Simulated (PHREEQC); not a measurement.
PHREEQC input (ion-association model, phreeqc.dat):

```
SOLUTION 1
  temp 15
  units mol/kgw
  pH 7 charge
  Br 0.33
  Na 0.33
END
```

Output (species under 1e-12 mol/kgw left out):

```
Initial solution 1.

-----------------------------Solution composition------------------------------

	Elements           Molality       Moles

	Br                3.300e-01   3.300e-01
	Na                3.300e-01   3.300e-01

----------------------------Description of solution----------------------------

                                       pH  =   7.141      Charge balance
                                       pe  =   4.000
    Specific Conductance (µS/cm,  15°C)  = 24360
                        Density (g/cm³)  =   1.02522
                               Volume (L)  =   1.00852
                        Activity of water  =   0.989
                 Ionic strength (mol/kgw)  =   3.300e-01
                       Mass of water (kg)  =   1.000e+00
                 Total alkalinity (eq/kg)  =   2.126e-17
                       Temperature (°C)  =  15.00
                  Electrical balance (eq)  =   8.814e-14
 Percent error, 100*(Cat-|An|)/(Cat+|An|)  =   0.00
                               Iterations  =   4
                                  Total H  = 1.110124e+02
                                  Total O  = 5.550622e+01

----------------------------Distribution of species----------------------------

                                               Log       Log       Log    mole V
   Species          Molality    Activity  Molality  Activity     Gamma  cm³/mol

   OH-             9.256e-08   6.202e-08    -7.034    -7.207    -0.174     -3.80
   H+              9.256e-08   7.233e-08    -7.034    -7.141    -0.107      0.00
   H2O             5.551e+01   9.888e-01     1.744    -0.005     0.000     18.03
Br            3.300e-01
   Br-             3.300e-01   2.159e-01    -0.481    -0.666    -0.184     24.43
Na            3.300e-01
   Na+             3.300e-01   2.412e-01    -0.481    -0.618    -0.136     -1.34

------------------------------Saturation indices-------------------------------

  Phase               SI** log IAP   log K(288 K,   1 atm)

  H2(g)           -22.31    -25.39   -3.07  H2
  H2O(g)           -1.77     -0.00    1.77  H2O
  O2(g)           -42.14    -44.96   -2.81  O2

**For a gas, SI = log10(fugacity). Fugacity = pressure * phi / 1 atm.
  For ideal gases, phi = 1.
```

This is a speciation only: nothing precipitates in the calculation. Rows of some solids may be left out of the saturation table. The pe isn't typed and stays at its default of 4, so the indices of metals, sulfur and redox gases mean little. Solids whose constants lack an enthalpy keep their 25 °C log K in the table.
